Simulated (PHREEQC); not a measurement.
0.097 g of hydrous ferric oxide (600 m²/g; 0.2 weak and 0.005 strong sites per Fe, Dzombak-Morel constants, diffuse double layer) in 1 kg of water with 0.001 mol/kgw of an inert sodium salt and 8.3e-06 mol CdCl2 and 2.4e-06 mol PbCl2, at 25 °C; the pH is set by adding NaOH or the inert anion's acid. Oxygen is held at 0.21 atm. No CO2 enters from the air. No solid was allowed to form.

Computed with PHREEQC (ion-association model, wateq4f.dat).

| pH | Cd sorbed (%) | Pb sorbed (%) | surface charge σ (C/m²) | surface potential ψ (mV) |
|---|---|---|---|---|
| 3 | 0.0 | 0.7 | 0.254 | 233 |
| 3.5 | 0.0 | 4.8 | 0.176 | 225 |
| 4 | 0.0 | 24.8 | 0.119 | 210 |
| 4.5 | 0.0 | 66.0 | 0.080 | 191 |
| 5 | 0.1 | 92.6 | 0.052 | 170 |
| 5.5 | 0.6 | 99.0 | 0.032 | 146 |
| 6 | 4.8 | 99.9 | 0.019 | 120 |
| 6.5 | 20.2 | 100.0 | 0.011 | 94 |
| 7 | 40.7 | 100.0 | 0.006 | 67 |
| 7.5 | 71.7 | 100.0 | 0.003 | 39 |
| 8 | 95.0 | 100.0 | 0.001 | 12 |
| 8.5 | 99.4 | 100.0 | -0.001 | -17 |
| 9 | 99.9 | 100.0 | -0.004 | -46 |
| 9.5 | 100.0 | 100.0 | -0.008 | -74 |
| 10 | 100.0 | 100.0 | -0.014 | -102 |
| 10.5 | 100.0 | 100.0 | -0.026 | -128 |
| 11 | 100.0 | 100.0 | -0.050 | -150 |

The oxide is taken as insoluble; below pH 4 it would dissolve.
